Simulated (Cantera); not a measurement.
Charge: 1 mol acetone, 1 mol O₂, 0.18 mol N₂, held at 2402 °C and 0.000150 bar.

Equilibrium computed with Cantera from the NASA thermochemical tables; the gas is ideal and each condensed phase is pure. Candidate condensed phases: C, C₆H₆, C₇H₈, C₈H₁₈, H₂O; 136 gas species. The feed counts by its element totals alone. Rates play no part.

Base state: H 0.624, CO 0.334, H₂ 0.0219, N₂ 0.0200, N 1.54e-5 (mole fractions); condensed: gas only.

Q: What changes in the equilibrium state with this change: O₂ from 1 to 0.22 mol?

A: 
```json
[
 {"species": "H", "before": "0.624", "after": "0.703"},
 {"species": "CO", "before": "0.334", "after": "0.183"},
 {"species": "C₃", "before": "<1e-9", "after": "0.0420"},
 {"species": "C", "before": "3.95e-6", "after": "0.0105"},
 {"species": "H₂", "before": "0.0219", "after": "0.0278"},
 {"species": "N₂", "before": "0.0200", "after": "0.0192"},
 {"species": "C₂", "before": "<1e-9", "after": "0.00400"},
 {"species": "C₂H", "before": "<1e-9", "after": "0.00154"},
 {"species": "C₂H₂ (acetylene)", "before": "<1e-9", "after": "0.000599"},
 {"species": "C(graphite), mol", "before": "0", "after": "0.323"}
]
```
